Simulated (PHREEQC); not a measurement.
Dissolve 0.021 mol HCl, 0.003 mol Al2(SO4)3 and 8e-05 mol Fe2(SO4)3 per kg of water at 20 °C. Closed to the air; pH follows from the charge balance.

The numbers come from PHREEQC with the ion-association model, phreeqc.dat.

Q: Give the saturation index SI = log(IAP/K) of Goethite (FeOOH), Hematite (Fe2O3), Fe(OH)3(a) (Fe(OH)3), before anything precipitates. Which could form?

A: Goethite +1.03; Hematite +4.04; Fe(OH)3(a) -4.68. Supersaturated: Goethite, Hematite. (pH 1.79.)
